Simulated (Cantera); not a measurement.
Thermodynamics of roasting and sulfation, feed FeS2 + H2S + N2 + O2

Input: 1 mol FeS2, 0.064 mol H2S, 3.2 mol N2, 4 mol O2.

Method: chemical equilibrium by Gibbs-energy minimisation in Cantera with the NASA 1993 tables (ideal gas, pure condensed phases). Candidate condensed phases: Fe, FeO, Fe(OH)2, Fe(OH)3, FeS, FeSO4, FeS2, Fe2O3, Fe2(SO4)3, Fe3O4, H2O, H2SO4, S; 38 gas species. Mutual solubility and eutectic melting of coexisting phases are not modelled. Kinetics and transport are ignored.

Problem. Map the stable condensed phases over T = 452, 552, 652, 752, 852, 952, 1052, 1152, 1252, 1352, 1452, 1552 °C and P in Pa = 1000, 3500, 13000, 45000, 160000, 560000, 2000000.

Solution. 
```
T in °C \ P in Pa
            1000    3500   13000   45000  160000  560000 2000000
   1552        A       A       A       A       A       A       A
   1452        A       A       A       A       A       B       B
   1352        A       A       A       A       B       B       B
   1252        A       A       B       B       B       B       B
   1152        B       B       B       B       B       B       B
   1052        B       B       B       B       B       B       B
    952        B       B       B       B       B       B       B
    852        B       B       B       B       B       B       B
    752        B       B       B       B       B       C       D
    652        B       B       B       C       D       D       D
    552        B       C       D       D       D       D       D
    452        D       D       D       D       D       D       D
```
A: Fe3O4; B: Fe2O3; C: Fe2O3 + Fe2(SO4)3; D: Fe2(SO4)3.
